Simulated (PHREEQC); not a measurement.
Part of a PHREEQC output (ion-association model, phreeqc.dat) (species under 1e-09 mol/kgw left out):

```
Initial solution 1.

-----------------------------Solution composition------------------------------

	Elements           Molality       Moles

	Cl                2.700e-01   2.700e-01
	N(-3)             2.700e-01   2.700e-01
	Na                2.600e-03   2.600e-03
	S(6)              1.300e-03   1.300e-03

----------------------------Description of solution----------------------------

                                       pH  =   5.101      Charge balance
                                       pe  =   4.000
    Specific Conductance (µS/cm,  23°C)  = 29849
                        Density (g/cm³)  =   1.00220
                               Volume (L)  =   1.01240
                        Activity of water  =   0.991
                 Ionic strength (mol/kgw)  =   2.727e-01
                       Mass of water (kg)  =   1.000e+00
                 Total alkalinity (eq/kg)  =  -1.339e-17
                       Temperature (°C)  =  23.00
                  Electrical balance (eq)  =   1.167e-15
 Percent error, 100*(Cat-|An|)/(Cat+|An|)  =   0.00
                               Iterations  =   7
                                  Total H  = 1.120924e+02
                                  Total O  = 5.551142e+01

----------------------------Distribution of species----------------------------

                                               Log       Log       Log    mole V
   Species          Molality    Activity  Molality  Activity     Gamma  cm³/mol

   H+              1.009e-05   7.933e-06    -4.996    -5.101    -0.104      0.00
   OH-             1.588e-09   1.084e-09    -8.799    -8.965    -0.166     -3.44
   H2O             5.551e+01   9.908e-01     1.744    -0.004     0.000     18.06
Cl            2.700e-01
   Cl-             2.700e-01   1.872e-01    -0.569    -0.728    -0.159     18.46
N(-3)         2.700e-01
   NH4+            2.694e-01   1.756e-01    -0.570    -0.755    -0.186     18.23
   NH4SO4-         5.778e-04   4.256e-04    -3.238    -3.371    -0.133     38.18
   NH3             1.028e-05   1.094e-05    -4.988    -4.961     0.027     24.33
Na            2.600e-03
   Na+             2.598e-03   1.909e-03    -2.585    -2.719    -0.134     -0.94
   NaSO4-          2.440e-06   1.776e-06    -5.613    -5.750    -0.138     18.30
S(6)          1.300e-03
   SO4-2           7.196e-04   1.881e-04    -3.143    -3.726    -0.583     16.07
   NH4SO4-         5.778e-04   4.256e-04    -3.238    -3.371    -0.133     38.18
   NaSO4-          2.440e-06   1.776e-06    -5.613    -5.750    -0.138     18.30
   HSO4-           1.886e-07   1.389e-07    -6.724    -6.857    -0.133     40.57

------------------------------Saturation indices-------------------------------

  Phase               SI** log IAP   log K(296 K,   1 atm)

  H2(g)           -18.25    -21.34   -3.10  H2
  H2O(g)           -1.56     -0.00    1.55  H2O
  Halite           -5.02     -3.45    1.57  NaCl
  NH3(g)           -6.80     -4.96    1.84  NH3
  O2(g)           -47.48    -50.35   -2.88  O2

**For a gas, SI = log10(fugacity). Fugacity = pressure * phi / 1 atm.
  For ideal gases, phi = 1.
```

Problem. What share of the S does its main species hold, and what mean charge does dissolved S carry?

Solution. SO4-2 holds 55 % of the S; over all its species the charge per S is -1.55.

This is a speciation only: nothing precipitates in the calculation. Species that the database lacks are ignored. Rows of some solids may be left out of the saturation table. The pe isn't typed and stays at its default of 4, so the indices of metals, sulfur and redox gases mean little.
